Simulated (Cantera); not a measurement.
# Thermodynamics of thermal oxidation and active oxidation of silicon, feed Si + N2O + H2

A closed system holds: 1 mol Si, a varied amount of N2O, 710 mol H2, held at 750 Torr.

Equilibrium computed with Cantera from the NASA thermochemical tables; the gas is ideal and each condensed phase is pure. Candidate condensed phases: H2O, Si, SiO2, Si2N2O, Si3N4; 35 gas species. Mutual solubility and eutectic melting of coexisting phases are not modelled. The tables hold silica as quartz up to 1696 K and as liquid above; real silica turns to tridymite and cristobalite and melts near 1996 K. Equilibrium is a limit: real reactors are often held back by kinetics, nucleation or transport.

### Question
Map the stable condensed phases over T = 1200, 1275, 1350, 1425, 1500, 1575, 1650, 1725, 1800, 1875 K and n(N2O) in mol = 0.13, 0.44, 0.74, 1.1, 1.4, 1.7, 2.

### Answer
```
T in K \ n(N2O) in mol
         0.13 0.44 0.74  1.1  1.4  1.7    2
   1875     A    A    A    B    B    B    B
   1800     A    A    A    B    B    B    B
   1725     A    C    D    B    E    E    E
   1650     C    C    D    F    F    E    E
   1575     C    C    F    F    F    F    F
   1500     C    C    F    F    F    F    F
   1425     C    C    F    F    F    F    F
   1350     C    C    F    F    F    F    F
   1275     C    C    F    F    F    F    F
   1200     C    C    F    F    F    F    F
```
A: Si; B: gas only; C: Si + Si2N2O; D: Si2N2O; E: SiO2; F: SiO2 + Si2N2O.
